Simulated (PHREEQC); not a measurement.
PHREEQC input (ion-association model, wateq4f.dat):

```
SOLUTION 1
  temp 25
  units mmol/kgw
  pH 7 charge
  Na 49.6
  S(6) 23
  Cl 2.5
END
```

Output (species under 1e-12 mol/kgw left out):

```
Initial solution 1.

-----------------------------Solution composition------------------------------

	Elements           Molality       Moles

	Cl                2.500e-03   2.500e-03
	Na                4.960e-02   4.960e-02
	S(6)              2.300e-02   2.300e-02

----------------------------Description of solution----------------------------

                                       pH  =  10.939      Charge balance
                                       pe  =   4.000
                        Activity of water  =   0.999
                 Ionic strength (mol/kgw)  =   6.844e-02
                       Mass of water (kg)  =   1.000e+00
                 Total alkalinity (eq/kg)  =   1.100e-03
                       Temperature (°C)  =  25.00
                  Electrical balance (eq)  =  -1.481e-14
 Percent error, 100*(Cat-|An|)/(Cat+|An|)  =  -0.00
                               Iterations  =   9
                                  Total H  = 1.110135e+02
                                  Total O  = 5.559932e+01

----------------------------Distribution of species----------------------------

                                               Log       Log       Log    mole V
   Species          Molality    Activity  Molality  Activity     Gamma  cm³/mol

   OH-             1.100e-03   8.686e-04    -2.959    -3.061    -0.103     (0)
   H+              1.369e-11   1.151e-11   -10.864   -10.939    -0.075      0.00
   H2O             5.551e+01   9.987e-01     1.744    -0.001     0.000     18.07
Cl            2.500e-03
   Cl-             2.500e-03   1.979e-03    -2.602    -2.704    -0.102     (0)
Na            4.960e-02
   Na+             4.752e-02   3.826e-02    -1.323    -1.417    -0.094     (0)
   NaSO4-          2.081e-03   1.687e-03    -2.682    -2.773    -0.091     (0)
S(6)          2.300e-02
   SO4-2           2.092e-02   8.800e-03    -1.679    -2.056    -0.376     (0)
   NaSO4-          2.081e-03   1.687e-03    -2.682    -2.773    -0.091     (0)
   HSO4-           1.229e-11   9.849e-12   -10.910   -11.007    -0.096     (0)

------------------------------Saturation indices-------------------------------

  Phase               SI** log IAP   log K(298 K,   1 atm)

  H2(g)           -29.88    -33.03   -3.15  H2
  H2O(g)           -1.51     -0.00    1.51  H2O
  Halite           -5.70     -4.12    1.58  NaCl
  Mirabilite       -3.78     -4.90   -1.11  Na2SO4:10H2O
  O2(g)           -23.43    -26.33   -2.89  O2
  Thenardite       -4.71     -4.89   -0.18  Na2SO4

**For a gas, SI = log10(fugacity). Fugacity = pressure * phi / 1 atm.
  For ideal gases, phi = 1.
```

No solid was allowed to form. Rows of some solids may be left out of the saturation table. The pe isn't typed and stays at its default of 4, so the indices of metals, sulfur and redox gases mean little.
